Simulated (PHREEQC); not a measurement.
Consider water at 25 °C with 0.0039 mol HNO3, 0.045 mol AlCl3, 6.9e-05 mol MnSO4 and 0.063 mol NaCl per kg of water. Closed to the air; pH follows from the charge balance.

All values are PHREEQC results (ion-association model, phreeqc.dat), not measurements.

Q: Give the saturation index SI = log(IAP/K) of Al(OH)3(a) (Al(OH)3), Gibbsite (Al(OH)3), Halite (NaCl), before anything precipitates. Which could form?

A: Al(OH)3(a) -5.60; Gibbsite -2.91; Halite -3.78. All of them are undersaturated. (pH 2.51.)

A positive SI says that a solid can form, not how fast.
